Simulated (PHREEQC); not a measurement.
Part of a PHREEQC output (ion-association model, wateq4f.dat) (species under 1e-09 mol/kgw left out):

```
Initial solution 1.

-----------------------------Solution composition------------------------------

	Elements           Molality       Moles

	Fe(2)             7.200e-05   7.200e-05
	Ni                1.900e-01   1.900e-01
	S(6)              1.949e-01   1.949e-01

----------------------------Description of solution----------------------------

                                       pH  =   2.644      Charge balance
                                       pe  =   4.000
                        Activity of water  =   0.995
                 Ionic strength (mol/kgw)  =   3.691e-01
                       Mass of water (kg)  =   1.000e+00
                 Total alkalinity (eq/kg)  =  -9.600e-03
                       Temperature (°C)  =  25.00
                  Electrical balance (eq)  =  -8.485e-10
 Percent error, 100*(Cat-|An|)/(Cat+|An|)  =  -0.00
                               Iterations  =  15
                                  Total H  = 1.110220e+02
                                  Total O  = 5.628570e+01

----------------------------Distribution of species----------------------------

                                               Log       Log       Log    mole V
   Species          Molality    Activity  Molality  Activity     Gamma  cm³/mol

   H+              2.926e-03   2.267e-03    -2.534    -2.644    -0.111      0.00
   H2O             5.551e+01   9.951e-01     1.744    -0.002     0.000     18.07
Fe(2)         7.200e-05
   Fe+2            3.698e-05   1.009e-05    -4.432    -4.996    -0.564     (0)
   FeSO4           3.426e-05   3.730e-05    -4.465    -4.428     0.037     (0)
   FeHSO4+         7.608e-07   5.559e-07    -6.119    -6.255    -0.136     (0)
Ni            1.900e-01
   NiSO4           9.760e-02   1.063e-01    -1.011    -0.974     0.037     (0)
   Ni+2            9.198e-02   2.622e-02    -1.036    -1.581    -0.545     (0)
   Ni(SO4)2-2      4.162e-04   1.186e-04    -3.381    -3.926    -0.545     (0)
   NiOH+           2.174e-09   1.588e-09    -8.663    -8.799    -0.136     (0)
S(6)          1.949e-01
   NiSO4           9.760e-02   1.063e-01    -1.011    -0.974     0.037     (0)
   SO4-2           8.973e-02   2.079e-02    -1.047    -1.682    -0.635     (0)
   HSO4-           6.673e-03   4.582e-03    -2.176    -2.339    -0.163     (0)
   Ni(SO4)2-2      4.162e-04   1.186e-04    -3.381    -3.926    -0.545     (0)
   FeSO4           3.426e-05   3.730e-05    -4.465    -4.428     0.037     (0)
   FeHSO4+         7.608e-07   5.559e-07    -6.119    -6.255    -0.136     (0)

------------------------------Saturation indices-------------------------------

  Phase               SI** log IAP   log K(298 K,   1 atm)

  Bunsenite        -8.74      3.71   12.45  NiO
  H2(g)           -13.29    -16.44   -3.15  H2
  H2O(g)           -1.51     -0.00    1.51  H2O
  Melanterite      -4.48     -6.69   -2.21  FeSO4:7H2O
  Morenosite       -0.92     -3.28   -2.36  NiSO4:7H2O
  Ni(OH)2          -7.10      3.70   10.80  Ni(OH)2
  Ni4(OH)6SO4     -24.15      7.85   32.00  Ni4(OH)6SO4
  O2(g)           -56.61    -59.51   -2.89  O2
  Retgersite       -1.24     -3.28   -2.04  NiSO4:6H2O

**For a gas, SI = log10(fugacity). Fugacity = pressure * phi / 1 atm.
  For ideal gases, phi = 1.
```

Problem. What share of the Ni does its main species hold, and what mean charge does dissolved Ni carry?

Solution. NiSO4 holds 51 % of the Ni; over all its species the charge per Ni is 0.96.

Precipitation was switched off in this run. Rows of some solids may be left out of the saturation table. The pe isn't typed and stays at its default of 4, so the indices of metals, sulfur and redox gases mean little.
